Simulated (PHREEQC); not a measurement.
PHREEQC input (ion-association model, phreeqc.dat):

```
SOLUTION 1
  temp 20
  units mmol/kgw
  pH 7 charge
  S(6) 25.38
  Zn 23
  Na 4.2
END
```

Output (species under 1e-12 mol/kgw left out):

```
Initial solution 1.

-----------------------------Solution composition------------------------------

	Elements           Molality       Moles

	Na                4.200e-03   4.200e-03
	S(6)              2.538e-02   2.538e-02
	Zn                2.300e-02   2.300e-02

----------------------------Description of solution----------------------------

                                       pH  =   3.523      Charge balance
                                       pe  =   4.000
    Specific Conductance (µS/cm,  20°C)  = 2755
                        Density (g/cm³)  =   1.00218
                               Volume (L)  =   1.00186
                        Activity of water  =   0.999
                 Ionic strength (mol/kgw)  =   6.046e-02
                       Mass of water (kg)  =   1.000e+00
                 Total alkalinity (eq/kg)  =  -5.600e-04
                       Temperature (°C)  =  20.00
                  Electrical balance (eq)  =   1.755e-14
 Percent error, 100*(Cat-|An|)/(Cat+|An|)  =   0.00
                               Iterations  =   8
                                  Total H  = 1.110130e+02
                                  Total O  = 5.560774e+01

----------------------------Distribution of species----------------------------

                                               Log       Log       Log    mole V
   Species          Molality    Activity  Molality  Activity     Gamma  cm³/mol

   H+              3.543e-04   3.001e-04    -3.451    -3.523    -0.072      0.00
   OH-             2.850e-11   2.279e-11   -10.545   -10.642    -0.097     -4.07
   H2O             5.551e+01   9.993e-01     1.744    -0.000     0.000     18.05
Na            4.200e-03
   Na+             4.075e-03   3.322e-03    -2.390    -2.479    -0.089     -1.46
   NaSO4-          1.253e-04   1.026e-04    -3.902    -3.989    -0.087     15.75
S(6)          2.538e-02
   SO4-2           1.448e-02   6.366e-03    -1.839    -2.196    -0.357     14.57
   ZnSO4           8.442e-03   8.561e-03    -2.074    -2.068     0.006     22.58
   Zn(SO4)2-2      1.062e-03   4.607e-04    -2.974    -3.337    -0.363    -16.37
   HSO4-           2.057e-04   1.669e-04    -3.687    -3.777    -0.091     40.10
   NaSO4-          1.253e-04   1.026e-04    -3.902    -3.989    -0.087     15.75
Zn            2.300e-02
   Zn+2            1.350e-02   5.965e-03    -1.870    -2.224    -0.355    -24.49
   ZnSO4           8.442e-03   8.561e-03    -2.074    -2.068     0.006     22.58
   Zn(SO4)2-2      1.062e-03   4.607e-04    -2.974    -3.337    -0.363    -16.37
   ZnOH+           1.824e-08   1.481e-08    -7.739    -7.830    -0.091     (0)

------------------------------Saturation indices-------------------------------

  Phase               SI** log IAP   log K(293 K,   1 atm)

  H2(g)           -15.09    -18.17   -3.09  H2
  H2O(g)           -1.63     -0.00    1.63  H2O
  O2(g)           -54.82    -57.68   -2.85  O2
  Zn(OH)2(e)       -6.68      4.82   11.50  Zn(OH)2

**For a gas, SI = log10(fugacity). Fugacity = pressure * phi / 1 atm.
  For ideal gases, phi = 1.
```

This is a speciation only: nothing precipitates in the calculation. Complexes and solids missing from the database can't appear. Rows of some solids may be left out of the saturation table. The pe isn't typed and stays at its default of 4, so the indices of metals, sulfur and redox gases mean little. The printed conductance leaves out ions that have no diffusion coefficient in the database.
